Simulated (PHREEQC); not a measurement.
A made-up water analysis in mmol/kgw, 20 °C, pH 6.32, pe 9:

```
constituent           mmol/kgw
--------------------  --------
Na                      0.0122
K                       0.0649
Ca                      0.0529
Mg                      0.0102
Cl                      0.0647
S(6)                     0.029
Alkalinity (meq/kgw)    0.0749
Ba                    0.000376
Cd                    0.000225
```

Valence states are taken as typed.

Model: ion-association model, phreeqc.dat, run in PHREEQC.

```json
[
 {"quantity": "CO2 (mol/kgw)", "before": "8.52e-5", "after": "7.62e-5"},
 {"quantity": "HCO3- (mol/kgw)", "before": "7.53e-5", "after": "7.47e-5"},
 {"quantity": "CaSO4 (mol/kgw)", "before": "2.21e-7", "after": "3.16e-7"},
 {"quantity": "MgSO4 (mol/kgw)", "before": "5.13e-8", "after": "1.85e-7"},
 {"quantity": "CaHCO3+ (mol/kgw)", "before": "4.30e-8", "after": "6.78e-8"},
 {"quantity": "KSO4- (mol/kgw)", "before": "1.11e-8", "after": "2.67e-8"},
 {"quantity": "SI of Barite (BaSO4)", "before": "-1.15", "after": "-1.55"},
 {"quantity": "SI of Otavite (CdCO3)", "before": "-2.78", "after": "-2.54"}
]
```

Problem. Which change was made?
A. all concentrations times 4 at the same typed pH
B. temperature from 20 to 80 °C at the same typed pH
C. Mg from 0.0102 to 0.0051 mmol/kgw
D. Mg from 0.0102 to 0.0306 mmol/kgw

Solution. B, temperature from 20 to 80 °C at the same typed pH

No solid was allowed to form. At this temperature some constants are extrapolated from 25 °C, and those without enthalpy data are left unchanged.
